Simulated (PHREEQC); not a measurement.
PHREEQC input (ion-association model, wateq4f.dat):

```
SOLUTION 1
  temp 91
  units mmol/kgw
  pH 7 charge
  F 51.4
  Ag 50
  B 0.35
END
```

Output:

```
Initial solution 1.

-----------------------------Solution composition------------------------------

	Elements           Molality       Moles

	Ag                5.000e-02   5.000e-02
	B                 3.500e-04   3.500e-04
	F                 5.140e-02   5.140e-02

----------------------------Description of solution----------------------------

                                       pH  =   5.316      Charge balance
                                       pe  =   4.000
                        Activity of water  =   0.998
                 Ionic strength (mol/kgw)  =   4.860e-02
                       Mass of water (kg)  =   1.000e+00
                 Total alkalinity (eq/kg)  =  -1.400e-03
                       Temperature (°C)  =  91.00
                  Electrical balance (eq)  =   1.389e-16
 Percent error, 100*(Cat-|An|)/(Cat+|An|)  =   0.00
                               Iterations  =   7
                                  Total H  = 1.110146e+02
                                  Total O  = 5.550710e+01

----------------------------Distribution of species----------------------------

                                               Log       Log       Log    mole V
   Species          Molality    Activity  Molality  Activity     Gamma  cm³/mol

   H+              5.765e-06   4.826e-06    -5.239    -5.316    -0.077      0.00
   OH-             1.011e-07   7.989e-08    -6.995    -7.097    -0.102     (0)
   H2O             5.551e+01   9.983e-01     1.744    -0.001     0.000     18.68
Ag            5.000e-02
   Ag+             4.859e-02   3.883e-02    -1.313    -1.411    -0.097     (0)
   AgF             1.410e-03   1.426e-03    -2.851    -2.846     0.005     (0)
   AgOH            7.942e-09   8.031e-09    -8.100    -8.095     0.005     (0)
   Ag(OH)2-        2.079e-15   1.661e-15   -14.682   -14.780    -0.097     (0)
B             3.500e-04
   H3BO3           1.994e-04   2.017e-04    -3.700    -3.695     0.005     (0)
   BF2(OH)2-       1.273e-04   9.907e-05    -3.895    -4.004    -0.109     (0)
   BF3OH-          9.568e-06   7.446e-06    -5.019    -5.128    -0.109     (0)
   BF(OH)3-        6.923e-06   5.388e-06    -5.160    -5.269    -0.109     (0)
   BF4-            6.688e-06   5.205e-06    -5.175    -5.284    -0.109     (0)
   H2BO3-          8.284e-08   6.447e-08    -7.082    -7.191    -0.109     (0)
F             5.140e-02
   F-              4.824e-02   3.811e-02    -1.317    -1.419    -0.102     (0)
   AgF             1.410e-03   1.426e-03    -2.851    -2.846     0.005     (0)
   HF              1.022e-03   1.034e-03    -2.990    -2.986     0.005     (0)
   HF2-            2.053e-04   1.622e-04    -3.688    -3.790    -0.102     (0)
   BF2(OH)2-       1.273e-04   9.907e-05    -3.895    -4.004    -0.109     (0)
   BF3OH-          9.568e-06   7.446e-06    -5.019    -5.128    -0.109     (0)
   BF(OH)3-        6.923e-06   5.388e-06    -5.160    -5.269    -0.109     (0)
   BF4-            6.688e-06   5.205e-06    -5.175    -5.284    -0.109     (0)
   H2F2            1.960e-07   1.982e-07    -6.708    -6.703     0.005     (0)
H(0)          1.904e-22
   H2              9.521e-23   9.628e-23   -22.021   -22.016     0.005     (0)
O(0)          2.437e-31
   O2              1.219e-31   1.232e-31   -30.914   -30.909     0.005     (0)

------------------------------Saturation indices-------------------------------

  Phase               SI** log IAP   log K(364 K,   1 atm)

  Ag2O             -3.38      7.81   11.19  Ag2O
  AgF:4H2O         -3.95     -2.83    1.12  AgF:4H2O
  AgMetal           4.75     -5.41  -10.16  Ag
  H2(g)           -18.63    -22.02   -3.38  H2
  H2O(g)           -0.11     -0.00    0.11  H2O
  O2(g)           -27.80    -30.91   -3.11  O2

**For a gas, SI = log10(fugacity). Fugacity = pressure * phi / 1 atm.
  For ideal gases, phi = 1.
```

Precipitation was switched off in this run. Constants without temperature data keep their 25 °C values here. Real BF4- forms and hydrolyses slowly; the run takes it at equilibrium. Rows of some solids may be left out of the saturation table. The pe isn't typed and stays at its default of 4, so the indices of metals, sulfur and redox gases mean little. Solids whose constants lack an enthalpy keep their 25 °C log K in the table.
